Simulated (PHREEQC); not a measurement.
Part of a PHREEQC output (ion-association model, phreeqc.dat) (species under 1e-09 mol/kgw left out):

```
Initial solution 1.

-----------------------------Solution composition------------------------------

	Elements           Molality       Moles

	F                 4.114e-01   4.114e-01
	N(-3)             2.038e-01   2.038e-01
	Si                1.900e-03   1.900e-03

----------------------------Description of solution----------------------------

                                       pH  =   3.550      Charge balance
                                       pe  =   4.000
    Specific Conductance (µS/cm,  90°C)  = 48439
                        Density (g/cm³)  =   0.97023
                               Volume (L)  =   1.04279
                        Activity of water  =   0.991
                 Ionic strength (mol/kgw)  =   2.061e-01
                       Mass of water (kg)  =   1.000e+00
                 Total alkalinity (eq/kg)  =  -2.076e-01
                       Temperature (°C)  =  90.00
                  Electrical balance (eq)  =  -6.627e-16
 Percent error, 100*(Cat-|An|)/(Cat+|An|)  =  -0.00
                               Iterations  =  18
                                  Total H  = 1.120276e+02
                                  Total O  = 5.550622e+01

----------------------------Distribution of species----------------------------

                                               Log       Log       Log    mole V
   Species          Molality    Activity  Molality  Activity     Gamma  cm³/mol

   H+              3.643e-04   2.820e-04    -3.439    -3.550    -0.111      0.00
   OH-             2.058e-09   1.383e-09    -8.687    -8.859    -0.172     -4.22
   H2O             5.551e+01   9.909e-01     1.744    -0.004     0.000     18.66
F             4.114e-01
   F-              1.308e-01   8.795e-02    -0.883    -1.056    -0.172     -2.54
   HF              1.301e-01   1.364e-01    -0.886    -0.865     0.021     14.03
   HF2-            6.954e-02   4.963e-02    -1.158    -1.304    -0.147     22.70
   SiF6-2          1.900e-03   4.778e-04    -2.721    -3.321    -0.600     44.16
N(-3)         2.038e-01
   NH4+            2.038e-01   1.311e-01    -0.691    -0.882    -0.192     18.11
   NH3             1.060e-05   1.111e-05    -4.975    -4.954     0.021     23.97
Si            1.900e-03
   SiF6-2          1.900e-03   4.778e-04    -2.721    -3.321    -0.600     44.16

------------------------------Saturation indices-------------------------------

  Phase               SI** log IAP   log K(363 K,   1 atm)

  Chalcedony       -7.91    -10.84   -2.93  SiO2
  H2(g)           -15.36    -18.48   -3.12  H2
  H2O(g)           -0.17     -0.00    0.16  H2O
  NH3(g)           -5.68     -4.95    0.73  NH3
  O2(g)           -35.09    -38.21   -3.11  O2
  Quartz           -7.65    -10.84   -3.19  SiO2
  SiO2(a)          -8.57    -10.84   -2.27  SiO2

**For a gas, SI = log10(fugacity). Fugacity = pressure * phi / 1 atm.
  For ideal gases, phi = 1.
```

**Question.** What share of the F does its main species hold, and what mean charge does dissolved F carry?

**Answer.** HF2- holds 34 % of the F; over all its species the charge per F is -0.50.

No solid was allowed to form. Constants without temperature data keep their 25 °C values here. SiF6-2 is the database's only silicon fluoride. Rows of some solids may be left out of the saturation table. The pe isn't typed and stays at its default of 4, so the indices of metals, sulfur and redox gases mean little. The printed conductance leaves out ions that have no diffusion coefficient in the database. Solids whose constants lack an enthalpy keep their 25 °C log K in the table.
